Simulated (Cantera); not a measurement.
An adiabatic, constant-pressure homogeneous reactor starts with 7.51 % CH₄, 23.1 % O₂, 69.3 % N₂, equivalence ratio 0.65, at 1023 K and 2900000 Pa.

Cantera simulation using GRI-Mech 3.0 (53 species, 325 reactions); the numbers are that mechanism's predictions, not measurements. The pressure lies above the range GRI-Mech 3.0 was tuned for (to about 10 atm).

x: mole fraction; the columns are a selection and need not sum to one.

```csv
t (s),T (K),x CH₄,x O₂,x CH₂O,x C₂H₆,x H₂O₂,x O,x CO
1.00e-6,1023,0.0751,0.231,2.08e-12,<1e-12,<1e-12,<1e-12,<1e-12
2.26e-6,1023,0.0751,0.231,1.06e-11,<1e-12,2.36e-12,<1e-12,<1e-12
5.09e-6,1023,0.0751,0.231,5.39e-11,<1e-12,1.19e-11,<1e-12,<1e-12
1.15e-5,1023,0.0751,0.231,2.76e-10,<1e-12,6.02e-11,<1e-12,<1e-12
2.59e-5,1023,0.0751,0.231,1.44e-9,5.13e-12,3.02e-10,<1e-12,<1e-12
5.85e-5,1023,0.0751,0.231,7.65e-9,6.34e-11,1.48e-9,2.04e-12,3.43e-12
0.000132,1023,0.0751,0.231,4.27e-8,8.43e-10,7.00e-9,5.10e-12,4.36e-11
0.000298,1023,0.0751,0.231,2.59e-7,[?],3.04e-8,1.35e-11,6.25e-10
0.000672,1023,0.0751,0.231,1.58e-6,[?],1.13e-7,3.10e-11,1.01e-8
0.00152,1023,0.0751,0.231,7.45e-6,[?],3.13e-7,4.82e-11,1.41e-7
0.00342,1023,0.0751,0.231,2.94e-5,[?],7.63e-7,7.21e-11,1.55e-6
0.00772,1025,0.0749,0.231,0.000151,[?],3.65e-6,1.74e-10,2.26e-5
0.0174,2490,<1e-12,0.0759,1.13e-11,<1e-12,1.50e-6,0.000709,0.00173
0.0393,2483,<1e-12,0.0741,1.08e-11,<1e-12,1.46e-6,0.000677,0.00169
0.0886,2483,<1e-12,0.0741,1.08e-11,<1e-12,1.46e-6,0.000677,0.00169
0.200,2483,<1e-12,0.0741,1.08e-11,<1e-12,1.46e-6,0.000677,0.00169
```

Problem. Some entries are withheld; supply them.

Solution. 
- 0.000298, x C₂H₆: 1.26e-8
- 0.000672, x C₂H₆: 1.67e-7
- 0.00152, x C₂H₆: 1.18e-6
- 0.00342, x C₂H₆: 5.49e-6
- 0.00772, x C₂H₆: 2.99e-5
